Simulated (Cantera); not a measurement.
Standard-state values (1 bar) from the NASA 1993 polynomials, evaluated with Cantera. Values are per mole of reaction as written; species without (g) are pure solids or liquids, kept so even where they would boil at 1 bar. The tables hold silica as quartz up to 1696 K and as liquid above; real silica melts near 1996 K as cristobalite.

**Question.** Between 1223 and 2023 K, where is each reaction favourable under standard conditions?
- 2 Br2(g) + SiO2 ⇌ SiBr4(g) + 2 O(g)
- 3 SiO(g) + 4 N(g) ⇌ 3 O(g) + Si3N4

**Answer.** 
- 2 Br2(g) + SiO2 ⇌ SiBr4(g) + 2 O(g): ΔG° is 715 kJ at 1223 K and 572 kJ at 2023 K; it stays positive (K < 1). ΔH° is 925 kJ and ΔS° 175 J/K at 2023 K.
- 3 SiO(g) + 4 N(g) ⇌ 3 O(g) + Si3N4: ΔG° is -794 kJ at 1223 K and -297 kJ at 2023 K; it stays negative (K > 1). ΔH° is -1531 kJ and ΔS° -610 J/K at 2023 K.
